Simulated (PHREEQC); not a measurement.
Consider water at 25 °C with 0.75 mol MgCl2 and 0.11 mol Na2B4O7 per kg of water. Closed to the air; pH follows from the charge balance.

Model: Pitzer model, pitzer.dat, run in PHREEQC.

```tsv
quantity	before	after
pH	8.15	7.85
B(OH)3 (mol/kgw)	0.0879	0.0881
B(OH)4- (mol/kgw)	0.0488	0.0407
B4O5(OH)4-2 (mol/kgw)	0.0434	0.0456
B3O3(OH)4- (mol/kgw)	0.0227	0.0203
SI of Boric_acid,s (B(OH)3)	-0.93	-0.87
SI of Borax (Na2(B4O5(OH)4):8H2O)	-1.55	-1.80
```

What was changed between the two runs?
(A) MgCl2 replaced by MgBr2 at the same molality
(B) MgCl2 left out
(C) MgCl2 from 0.75 to 1.12 mol/kgw
(D) diluted 5-fold with water

C, MgCl2 from 0.75 to 1.12 mol/kgw

No solid was allowed to form. In brines, pH and single-ion activities rest on the MacInnes convention.
